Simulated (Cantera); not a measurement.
Cantera run:

```python
import numpy as np
import cantera as ct

gas_names = """
    C CF CF2 CF3 CF4 C2 C2F2 C2F4 C3 C4 C5 F F2
""".split()
cond_names = """
    C(gr)
""".split()


# ... load() reads the species with a 1 bar reference pressure and builds the phases ...
atoms = {
    'C2F6': {'C': 2, 'F': 6},
}
top_T = {'C(gr)': 4500}  # K; cautious upper limits of use, not melting points


# ... equilibrate(T, P, feed) seeds the gas with the atoms and calls Mixture.equilibrate('TP', solver="vcs", rtol=1e-11, max_steps=5000) ...
results = []
feed = {'C2F6': 1}  # mol
T = 1200  # K
P = 133.322  # Pa
mix = equilibrate(T, P, feed)
results.append((T, P, feed, dict(zip(mix.species_names, mix.species_moles))))
x = sorted(zip(gas.X, gas.species_names), reverse=True)
print(f"T = {T:g} K  P = {P:g} Pa  gas = {mix.phase_moles(0):.4g} mol")
print("   x: " + "  ".join(f"{s} {v:.3e}" for v, s in x if v > 0.0001))
print("   condensed (mol): " + ("  ".join(f"{mix.phase(i).name} {mix.phase_moles(i):.4g}"
      for i in range(1, mix.n_phases) if mix.phase_moles(i) > 1e-12) or "none"))
```

It prints:

```
T = 1200 K  P = 133.322 Pa  gas = 1.5 mol
   x: CF4 1.000e+00
   condensed (mol): C(gr) 0.5
```

These are equilibrium values from Cantera (NASA tables, ideal gas, pure condensed phases), not measurements of a reactor. The feed counts by its element totals alone. Gases not in the tables: C2F6 and larger saturated fluorocarbons.
